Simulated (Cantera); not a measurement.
A closed system holds: 1 mol c-C4F8, 0.024 mol F2, at 577 °C and 15.0 mbar.

These are equilibrium values from Cantera (NASA tables, ideal gas, pure condensed phases), not measurements of a reactor. Candidate condensed phases: C; 13 gas species. The feed counts by its element totals alone. Condensed phases not in the tables: fluorocarbon polymer. Gases not in the tables: C2F6 and larger saturated fluorocarbons. Kinetics and transport are ignored.

Base state: CF4 1.00 (mole fractions); condensed: C(graphite).

### Question
What changes in the equilibrium state with this change: temperature from 577 °C to 2675 °C?

### Answer
| species | before | after |
|---|---|---|
| F | <1e-9 | 0.820 |
| CF | <1e-9 | 0.0850 |
| CF2 | <1e-9 | 0.0792 |
| CF4 | 1.00 | 2.05e-5 |
| C3 | <1e-9 | 0.0118 |
| C | <1e-9 | 0.00204 |
| C2 | <1e-9 | 0.00119 |
| CF3 | <1e-9 | 0.000189 |
| C5 | <1e-9 | 0.000184 |
| C2F2 | <1e-9 | 3.82e-5 |
| C(graphite), mol | 1.99 | 2.45 |

### Question
What changes in the equilibrium state with this change: c-C4F8 replaced by CHF3?

### Answer
```csv
species,before,after
HF,0,0.661
CF4,1.00,0.339
"C(graphite), mol",1.99,0.488
```
Further candidate phases: C6H6, C7H8, C8H18.
